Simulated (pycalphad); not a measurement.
Computed with pycalphad from the COST 507 light-alloy database (1999), at 1 atm. No gas phase is included, though pure Mn would boil below 2350 K. The database dates from 1999; later assessments differ in places, in temperatures and in the compounds included. Kinetics are ignored, which matters at the lower temperatures.

Molar enthalpy of Mn-83.5Si (at.%) in equilibrium (SER reference):

```tsv
T (K)	H (kJ/mol)	phases
2350	90.22	liquid
2250	87.16	liquid
2150	84.10	liquid
2050	81.03	liquid
1950	77.97	liquid
1850	74.91	liquid
1750	71.84	liquid
1650	68.78	liquid
1550	52.96	liquid + diamond (Si)
1450	39.43	liquid + diamond (Si)
1350	16.80	diamond (Si) + MN11SI19
1250	14.04	diamond (Si) + MN11SI19
1150	11.35	diamond (Si) + MN11SI19
1050	8.74	diamond (Si) + MN11SI19
950	6.18	diamond (Si) + MN11SI19
850	3.69	diamond (Si) + MN11SI19
750	1.26	diamond (Si) + MN11SI19
650	-1.11	diamond (Si) + MN11SI19
550	-3.43	diamond (Si) + MN11SI19
```

Cooling from 1650 K to 1350 K, across the freezing range, releases 52.0 kJ/mol, or 1600 J/g. The slope is 31 J/(mol K) in the liquid and 28 J/(mol K) just below the solidus, where it includes any heat of precipitation. Liquidus 1592 K, solidus 1417 K. Changes were sought between steps of 100 K, so a narrower field can be missed.

Database names, with the compositions (at.%) that they take in these runs: MN11SI19: Si 63 Mn 37.
